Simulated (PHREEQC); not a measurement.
# Copper plating or etch bath: an equilibrium model

Solution (25 °C): 0.56 mol/kgw CuCl2, 0.046 mol/kgw HCl and 0.00049 mol/kgw FeCl3. Closed to the air; pH follows from the charge balance.

Equilibrium calculation in PHREEQC: ion-association model, wateq4f.dat.

Problem. Give the saturation index SI = log(IAP/K) of Tenorite (CuO), Goethite (FeOOH), Hematite (Fe2O3), before anything precipitates. Which could form?

Solution. Tenorite -5.85; Goethite -0.17; Hematite +1.69. Supersaturated: Hematite. (pH 1.47.)

Ionic strength above about 0.7 mol/kgw puts this run outside the model's range.
